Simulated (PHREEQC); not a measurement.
Part of a PHREEQC output (ion-association model, wateq4f.dat) (species under 1e-09 mol/kgw left out):

```
Initial solution 1.

-----------------------------Solution composition------------------------------

	Elements           Molality       Moles

	Cl                2.600e-02   2.600e-02
	Li                2.400e-03   2.400e-03
	Na                5.400e-03   5.400e-03
	S(6)              3.900e-03   3.900e-03

----------------------------Description of solution----------------------------

                                       pH  =   1.683      Charge balance
                                       pe  =   4.000
                        Activity of water  =   0.999
                 Ionic strength (mol/kgw)  =   3.337e-02
                       Mass of water (kg)  =   1.000e+00
                 Total alkalinity (eq/kg)  =  -2.600e-02
                       Temperature (°C)  =  25.00
                  Electrical balance (eq)  =  -6.411e-14
 Percent error, 100*(Cat-|An|)/(Cat+|An|)  =  -0.00
                               Iterations  =   9
                                  Total H  = 1.110384e+02
                                  Total O  = 5.552182e+01

----------------------------Distribution of species----------------------------

                                               Log       Log       Log    mole V
   Species          Molality    Activity  Molality  Activity     Gamma  cm³/mol

   H+              2.387e-02   2.076e-02    -1.622    -1.683    -0.060      0.00
   H2O             5.551e+01   9.990e-01     1.744    -0.000     0.000     18.07
Cl            2.600e-02
   Cl-             2.600e-02   2.180e-02    -1.585    -1.662    -0.076     (0)
Li            2.400e-03
   Li+             2.391e-03   2.042e-03    -2.621    -2.690    -0.069     (0)
   LiSO4-          9.385e-06   7.957e-06    -5.028    -5.099    -0.072     (0)
Na            5.400e-03
   Na+             5.376e-03   4.548e-03    -2.270    -2.342    -0.073     (0)
   NaSO4-          2.393e-05   2.035e-05    -4.621    -4.691    -0.070     (0)
S(6)          3.900e-03
   HSO4-           2.134e-03   1.802e-03    -2.671    -2.744    -0.073     (0)
   SO4-2           1.733e-03   8.928e-04    -2.761    -3.049    -0.288     (0)
   NaSO4-          2.393e-05   2.035e-05    -4.621    -4.691    -0.070     (0)
   LiSO4-          9.385e-06   7.957e-06    -5.028    -5.099    -0.072     (0)

------------------------------Saturation indices-------------------------------

  Phase               SI** log IAP   log K(298 K,   1 atm)

  H2(g)           -11.37    -14.52   -3.15  H2
  H2O(g)           -1.51     -0.00    1.51  H2O
  Halite           -5.59     -4.00    1.58  NaCl
  Mirabilite       -6.62     -7.74   -1.11  Na2SO4:10H2O
  O2(g)           -60.46    -63.35   -2.89  O2
  Thenardite       -7.55     -7.73   -0.18  Na2SO4

**For a gas, SI = log10(fugacity). Fugacity = pressure * phi / 1 atm.
  For ideal gases, phi = 1.
```

**Question.** What share of the S does its main species hold, and what mean charge does dissolved S carry?

**Answer.** HSO4- holds 55 % of the S; over all its species the charge per S is -1.44.

This is a speciation only: nothing precipitates in the calculation. Rows of some solids may be left out of the saturation table. The pe isn't typed and stays at its default of 4, so the indices of metals, sulfur and redox gases mean little.
